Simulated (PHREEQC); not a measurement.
Consider water at 89 °C with 0.0031 mol KHCO3, 3.8e-05 mol NH3 and 0.24 mol NaCl per kg of water. Closed to the air; pH follows from the charge balance.

Equilibrium calculation in PHREEQC: ion-association model, wateq4f.dat.

Each row changes one thing in this solution. No solid was allowed to form.

```
case                                                pH  ionic strength (mol/kgw)  HCO3- (mol/kgw)  NH4+ (mol/kgw)  CO3-2 (mol/kgw)  NH3 (mol/kgw)
-----------------------------------------------  -----  ------------------------  ---------------  --------------  ---------------  -------------
as made                                           7.35                     0.243          0.00256         2.79e-5          1.19e-5        1.01e-5
0.18 mol/kgw NaOH added                          11.49                     0.420          1.75e-6         7.75e-9         0.000131        3.80e-5
NaCl from 0.24 to 0.36 mol/kgw                    7.26                     0.363          0.00246         2.95e-5          1.04e-5        8.50e-6
NaCl left out                                     8.04                   0.00314          0.00301         1.14e-5          2.98e-5        2.66e-5
diluted 100-fold with water                       7.11                   0.00243          2.64e-5         2.98e-7          3.00e-8        8.22e-8
NH3 from 3.8e-05 to 7.6e-06 mol/kgw               7.32                     0.243          0.00256         5.67e-6          1.12e-5        1.93e-6
diluted 10-fold with water                        7.53                    0.0243         0.000285         2.31e-6          1.15e-6        1.49e-6
temperature from 89 to 30 °C                      7.93                     0.243          0.00278         3.62e-5          3.12e-5        1.84e-6
NH3 replaced by (NH4)2HPO4 at the same molality   7.30                     0.243          0.00256         5.74e-5          1.07e-5        1.86e-5
```

Complexes and solids missing from the database can't appear. H3PO4, which wateq4f.dat lacks, is added to it with the constant of phreeqc.dat. Constants without temperature data keep their 25 °C values here.
